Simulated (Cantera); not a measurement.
**Reactions in the system Cl-H-N**

Cantera with NASA thermochemical tables; ideal gases at 1 bar, condensed phases pure. Values are per mole of reaction as written; species without (g) are pure solids or liquids, kept so even where they would boil at 1 bar.

2 NH4Cl → N2(g) + 4 H2(g) + Cl2(g)

```tsv
T (K)	ΔH° (kJ)	ΔS° (J/K)	ΔG° (kJ)	log10 K
300	629.1	747.5	404.9	-70.49
448	626.6	741.4	294.5	-34.34
498	618.6	723.8	258.2	-27.08
548	618.5	723.5	222.0	-21.16
598	617.8	722.3	185.8	-16.23
648	616.5	720.3	149.8	-12.07
698	614.8	717.7	113.8	-8.52
748	612.5	714.6	78.0	-5.45
```

N2(g) + 8 HCl(g) → 2 NH4Cl + 3 Cl2(g)

```tsv
T (K)	ΔH° (kJ)	ΔS° (J/K)	ΔG° (kJ)	log10 K
300	109.4	-827.5	357.6	-62.27
448	115.3	-812.2	479.2	-55.87
498	124.7	-791.8	519.0	-54.44
548	126.2	-788.9	558.5	-53.24
598	128.2	-785.3	597.9	-52.22
648	130.8	-781.3	637.0	-51.35
698	133.8	-776.8	676.0	-50.59
748	137.3	-771.9	714.7	-49.91
```

2 NH4Cl → 2 Cl(g) + 2 NH3(g) + H2(g)

```csv
T (K),ΔH° (kJ),ΔS° (J/K),ΔG° (kJ),log10 K
300,779.8,656.5,582.8,-101.48
448,772.6,637.6,487.0,-56.78
498,763.3,617.3,455.9,-47.82
548,762.0,614.8,425.1,-40.52
598,760.3,611.9,394.4,-34.45
648,758.2,608.5,363.9,-29.33
698,755.8,604.9,333.6,-24.96
748,752.9,600.8,303.4,-21.19
```
